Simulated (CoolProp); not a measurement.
The fluid at 298.15 K and 2.49 MPa is throttled through a valve to 0.616 MPa with no heat exchange. The same conditions are run with several fluids, on thermodynamics alone (safety and materials aside).

Model: reference Helmholtz-energy equation of state of each fluid (octamethyltrisiloxane (MDM): Thol 2017; n-dodecane: Lemmon 2004; R115: Lemmon 2016; p-xylene: Zhou 2012; R1336mzz(Z): McLinden 2020), in CoolProp.

```
fluid                        temperature change (K)  final phase  final density (kg/m³)
---------------------------  ----------------------  -----------  ---------------------
octamethyltrisiloxane (MDM)                    +0.8       liquid                    ___
n-dodecane                                     +0.8       liquid                    746
R115                                            ___          ___                    ___
p-xylene                                        ___       liquid                    856
R1336mzz(Z)                                     ___       liquid                   1370
```

Problem. Complete the blanks.

Solution. 
- octamethyltrisiloxane (MDM), final density (kg/m³): 815
- R115, temperature change (K): -13.9
- R115, final phase: two-phase, vapour fraction 0.145
- R115, final density (kg/m³): 272
- p-xylene, temperature change (K): +0.9
- R1336mzz(Z), temperature change (K): +0.5
